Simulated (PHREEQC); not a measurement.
Dissolve 76 mmol/kgw HF, 0.081 mmol/kgw NH4HF2 and 6.9 mmol/kgw HCl at 25 °C. It is in equilibrium with CO2 at log p = -3.5 (atm). Otherwise closed; pH follows from the charge balance.

Equilibrium calculation in PHREEQC: ion-association model, phreeqc.dat.

```csv
quantity,before,after
pH,1.94,6.51
ionic strength (mol/kgw),0.0127,0.161
HF (mol/kgw),0.0692,2.37e-5
F- (mol/kgw),0.00456,0.0729
HF2- (mol/kgw),0.00121,6.58e-6
HCO3- (mol/kgw),4.68e-10,2.02e-5
```

Task: Which change was made?
(A) 0.001 mol/kgw NH3 added
(B) diluted 100-fold with water
(C) HCl replaced by NH4Cl at the same molality
(D) HF from 0.076 to 0.114 mol/kgw
(E) 0.05 mol/kgw Na3PO4 added

Result: E, 0.05 mol/kgw Na3PO4 added

This is a speciation only: nothing precipitates in the calculation.
